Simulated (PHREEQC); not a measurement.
0.01 g of hydrous ferric oxide (600 m²/g; 0.2 weak and 0.005 strong sites per Fe, Dzombak-Morel constants, diffuse double layer) in 1 kg of water with 0.1 mol/kgw of an inert sodium salt and 0.041 mmol/kgw NaF, 0.029 mmol/kgw PbCl2 and 0.0035 mmol/kgw BaCl2, at 25 °C; the pH is set by adding NaOH or the inert anion's acid. Oxygen is held at 0.21 atm. The system is closed to CO2. Precipitation was switched off in this run.

Base run: PHREEQC, ion-association model, wateq4f.dat. Each further column changes one thing. The table gives F sorbed (%).

```csv
pH,base,no electrostatic term (-no_edl),background salt from 0.1 to 0.01 mol/kgw,oxide from 0.01 to 0.05 g/kgw
3,5.5,0.0,17.4,23.3
3.5,7.2,0.0,19.4,29.5
4,7.5,0.0,18.1,30.5
4.5,6.6,0.0,14.8,27.4
5,5.0,0.0,10.8,21.6
5.5,3.3,0.0,7.2,15.0
6,2.2,0.0,4.9,9.7
6.5,1.6,0.0,3.5,6.0
7,1.0,0.0,1.9,3.3
7.5,0.5,0.0,0.8,1.5
8,0.2,0.0,0.3,0.6
8.5,0.1,0.0,0.1,0.2
9,0.0,0.0,0.0,0.1
```

The oxide is taken as insoluble; below pH 4 it would dissolve.
